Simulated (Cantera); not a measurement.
An adiabatic, constant-volume homogeneous reactor starts with CH₃OH : O₂ : N₂ = 1 : 3.66 : 13.8 (molar parts), equivalence ratio 0.41, at 1800 K and 1.80 bar. Integrator tolerance rtol = 1e-08.

Computed with Cantera and GRI-Mech 3.0 (53 species, 325 reactions). GRI-Mech 3.0 was tuned for natural gas; its chemistry of methanol as a main component is partial and can be far from experiment.

**Question.** What does this change do: CH3OH 1 to 0.37 parts?

**Answer.** 
```
quantity                                                              before                                    after
---------------------------------  -----------------------------------------  ---------------------------------------
time of steepest temperature rise                                    18.8 µs                                  27.9 µs
temperature at 6.00 s                                                 2674 K                                   2222 K
equilibrium temperature                                               2674 K                                   2222 K
x(CH₃OH) at 6.00 s                     <1e-12 (gas-phase equilibrium <1e-12)    <1e-12 (gas-phase equilibrium <1e-12)
x(O₂) at 6.00 s                          0.101 (gas-phase equilibrium 0.101)      0.165 (gas-phase equilibrium 0.165)
x(H) at 6.00 s                       0.00150 (gas-phase equilibrium 0.00150)  3.97e-5 (gas-phase equilibrium 3.97e-5)
x(H₂O₂) at 6.00 s                    4.95e-7 (gas-phase equilibrium 4.95e-7)  8.72e-8 (gas-phase equilibrium 8.72e-8)
x(CH₂O) at 6.00 s                  1.92e-11 (gas-phase equilibrium 1.92e-11)    <1e-12 (gas-phase equilibrium <1e-12)
```
